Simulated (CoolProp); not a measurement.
The fluid at 298.15 K and 0.00453 MPa is compressed adiabatically to 0.0153 MPa with isentropic efficiency 1. The same conditions are run with several fluids, on thermodynamics alone (safety and materials aside).

The numbers come from the reference Helmholtz-energy equation of state of each fluid (the fluoroketone C6F12O (FK-5-1-12): McLinden 2015; R1336mzz(E): Akasaka 2023; isopentane: Lemmon 2006; propyne: Polt 1992; R1234yf: Lemmon 2022) in CoolProp. The equations of Platzer and Polt are older, rougher fits.

Q: Rank the fluoroketone C6F12O (FK-5-1-12), R1336mzz(E), isopentane, propyne, R1234yf by work (kJ/kg), highest first.

A: propyne (81.7), isopentane (43.5), R1234yf (27.8), R1336mzz(E) (19.0), the fluoroketone C6F12O (FK-5-1-12) (9.66)

```json
[
 {"fluid": "the fluoroketone C6F12O (FK-5-1-12)", "final temperature (K)": "309.6", "final density (kg/m³)": "1.90"},
 {"fluid": "R1336mzz(E)", "final temperature (K)": "321.4", "final density (kg/m³)": "0.944"},
 {"fluid": "isopentane", "final temperature (K)": "323.8", "final density (kg/m³)": "0.412"},
 {"fluid": "propyne", "final temperature (K)": "349.5", "final density (kg/m³)": "0.211"},
 {"fluid": "R1234yf", "final temperature (K)": "328.5", "final density (kg/m³)": "0.640"}
]
```
